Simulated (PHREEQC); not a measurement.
Predominance of Fe at 10 °C: total Fe 5e-08 mol/kgw, F 0.0054, S(6) 0.0094, in an inert sodium salt; pH is set by adding NaOH or an inert acid, and the ionic strength runs from 0.045 to 0.17 mol/kgw over the map. No CO2 enters from the air. The second axis is pe, inside the stability field of water, with full redox equilibrium. The run lets Hematite, Jarosite-Na, Mackinawite, Melanterite, Magnetite, Pyrite precipitate or redissolve, and no other solid.  Each point names the form that holds most of the Fe.

Model: ion-association model, wateq4f.dat, run in PHREEQC.

**Question.** Which form predominates at each of these points? (1) pH 9, pe -7 (Eh -0.39 V); (2) pH 11, pe -1 (Eh -0.06 V); (3) pH 1, pe 6.5 (Eh 0.37 V); (4) pH 2, pe 6.5 (Eh 0.37 V); (5) pH 4, pe -1 (Eh -0.06 V).

**Answer.** (1) Pyrite (solid); (2) Hematite (solid); (3) Fe+2; (4) Fe+2; (5) Pyrite (solid).

Phases and species missing from the database can't appear, and slow reactions may keep a real system off this map. Constants without temperature data keep their 25 °C values here. Fluoro complexes past AlF4- and FeF3 are missing from the database. Solid Fe(OH)2 and iron metal are not in the database.
